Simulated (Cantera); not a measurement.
Input (Python, Cantera):

```python
import numpy as np
import cantera as ct

gas = ct.Solution("gri30.yaml")
gas.TPX = 300, 44000, {'CO': 1, 'H2': 0.17, 'CH4': 1.2, 'O2': 2.98, 'N2': 11.2}
inlet = ct.Reservoir(gas, clone=True)
gas.equilibrate("HP")  # start burning
reactor = ct.IdealGasConstPressureReactor(gas, energy="on", clone=False)
exhaust = ct.Reservoir(gas, clone=True)
tau = [0.025, 0.013, 0.0073, 0.004, 0.0022, 0.0012, 0.00064, 0.00035, 0.00019, 0.0001, 5.7e-05, 3.1e-05][0]
for a, b in ((inlet, reactor), (reactor, exhaust)):
    ct.MassFlowController(a, b, mdot=lambda t: reactor.mass / tau)
net = ct.ReactorNet([reactor])
show = ['CO', 'H2', 'CH4', 'CH3', 'CH2O', 'H2O2']

rows = []
print(f"{'tau/s':>10s}{'T/K':>9s}" + "".join(f"{s:>11s}" for s in show))
for tau in [0.025, 0.013, 0.0073, 0.004, 0.0022, 0.0012, 0.00064, 0.00035, 0.00019, 0.0001, 5.7e-05, 3.1e-05]:
    net.initial_time = 0.0
    net.advance(30 * tau)
    before = gas.X
    net.advance(40 * tau)
    drift = np.max(np.abs(gas.X - before) / (gas.X + 1e-9))
    rows.append([gas.T, *gas[show].X, drift])
    print(f"{tau:10.3e}{gas.T:9.1f}" + "".join(f"{x:11.3e}" for x in gas[show].X))
```

It prints:

```
     tau/s      T/K         CO         H2        CH4        CH3       CH2O       H2O2
 2.500e-02   2118.2  2.699e-02  7.184e-03  1.066e-05  4.542e-06  1.672e-06  5.727e-08
 1.300e-02   2069.9  3.040e-02  8.461e-03  1.706e-05  6.697e-06  2.523e-06  7.163e-08
 7.300e-03   2021.4  3.349e-02  9.713e-03  2.624e-05  9.493e-06  3.653e-06  8.978e-08
 4.000e-03   1966.1  3.664e-02  1.108e-02  4.205e-05  1.385e-05  5.462e-06  1.161e-07
 2.200e-03   1907.3  3.968e-02  1.243e-02  6.925e-05  2.060e-05  8.351e-06  1.526e-07
 1.200e-03   1844.9  4.281e-02  1.368e-02  1.194e-04  3.169e-05  1.328e-05  2.039e-07
 6.400e-04   1778.1  4.663e-02  1.477e-02  2.216e-04  5.162e-05  2.256e-05  2.773e-07
 3.500e-04   1711.0  5.203e-02  1.554e-02  4.346e-04  8.766e-05  4.032e-05  3.732e-07
 1.900e-04   1632.2  6.204e-02  1.619e-02  1.017e-03  1.707e-04  8.398e-05  5.092e-07
 1.000e-04    300.0  6.042e-02  1.027e-02  7.251e-02 -1.547e-19 -7.276e-18 -7.234e-20
 5.700e-05    300.0  6.042e-02  1.027e-02  7.251e-02 -7.539e-23 -3.545e-21 -3.527e-23
 3.100e-05    300.0  6.042e-02  1.027e-02  7.251e-02 -4.762e-24 -2.239e-22 -2.228e-24
```

Model: GRI-Mech 3.0 (53 species, 325 reactions), integrated in Cantera.
